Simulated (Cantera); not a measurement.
Standard-state values (1 bar) from the NASA 1993 polynomials, evaluated with Cantera. Values are per mole of reaction as written; species without (g) are pure solids or liquids, kept so even where they would boil at 1 bar. NbO: taken at fixed stoichiometry.

Problem. Between 300 and 1900 K, where is each reaction favourable under standard conditions?
- 3 Nb + Nb2O5 = 5 NbO

Solution. 
- 3 Nb + Nb2O5 = 5 NbO: ΔG° is -194 kJ at 300 K and -157 kJ at 1900 K; it stays negative (K > 1). ΔH° is -305 kJ and ΔS° -78 J/K at 1900 K.
